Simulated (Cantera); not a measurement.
A freely propagating, adiabatic, planar premixed flame of C₂H₄ : O₂ : N₂ : CO₂ = 1 : 3.06 : 12.6 : 0.87 (molar parts), equivalence ratio 0.98, unburnt at 523 K and 82.5 Torr; mixture-averaged transport, grid criteria slope 0.08 and curve 0.16, no radiation.

Detailed kinetics in Cantera: GRI-Mech 3.0 (53 species, 325 reactions). GRI-Mech 3.0 was tuned for natural gas; its chemistry of ethylene as a main component is partial and can be far from experiment. Burning velocities carry a grid error of a few per cent, more on coarse grids.

x: mole fraction of selected species; z is measured from the peak of heat release.

| z (mm) | T (K) | u (m/s) | x C₂H₄ | x O₂ | x H₂O₂ | x CH₃ | x C₂H₂ | x CH₂CO |
|---|---|---|---|---|---|---|---|---|
| -7.27 | 523 | 1.83 | 0.0570 | 0.175 | <1e-8 | <1e-8 | <1e-8 | <1e-8 |
| -4.85 | 523 | 1.83 | 0.0570 | 0.174 | 6.12e-8 | 3.87e-8 | 2.74e-8 | <1e-8 |
| -3.64 | 524 | 1.84 | 0.0569 | 0.174 | ___ | ___ | ___ | ___ |
| -2.42 | 533 | 1.87 | 0.0566 | 0.173 | 4.39e-6 | 2.09e-6 | 4.00e-6 | 2.39e-6 |
| -1.21 | 748 | 2.67 | 0.0488 | 0.156 | 3.49e-5 | 0.000231 | 0.000228 | 0.000275 |
| -0.606 | 1130 | 4.10 | 0.0303 | 0.121 | 3.64e-5 | 0.000714 | 0.00108 | 0.00157 |
| 0 | 1509 | 5.57 | 0.00883 | 0.0806 | 3.81e-6 | 0.000781 | 0.00187 | 0.00196 |
| 0.606 | 1700 | 6.32 | ___ | ___ | ___ | ___ | ___ | ___ |
| 1.21 | 1744 | 6.48 | 3.17e-5 | 0.0430 | 6.95e-8 | 1.41e-5 | 3.41e-5 | 5.57e-5 |
| 2.42 | 1765 | 6.54 | 2.24e-8 | 0.0357 | 6.60e-8 | 3.90e-8 | 3.51e-8 | 1.68e-7 |
| 4.85 | 1786 | 6.59 | <1e-8 | 0.0323 | 6.15e-8 | <1e-8 | <1e-8 | <1e-8 |
| 9.70 | 1811 | 6.67 | <1e-8 | 0.0309 | 5.49e-8 | <1e-8 | <1e-8 | <1e-8 |
| 19.4 | 1848 | 6.78 | <1e-8 | 0.0299 | 4.60e-8 | <1e-8 | <1e-8 | <1e-8 |

Fill in the missing entries.


- -3.64, x H₂O₂: 4.07e-7
- -3.64, x CH₃: 2.13e-7
- -3.64, x C₂H₂: 2.29e-7
- -3.64, x CH₂CO: 9.21e-8
- 0.606, x C₂H₄: 0.000848
- 0.606, x O₂: 0.0545
- 0.606, x H₂O₂: 1.54e-7
- 0.606, x CH₃: 0.000193
- 0.606, x C₂H₂: 0.000554
- 0.606, x CH₂CO: 0.000558
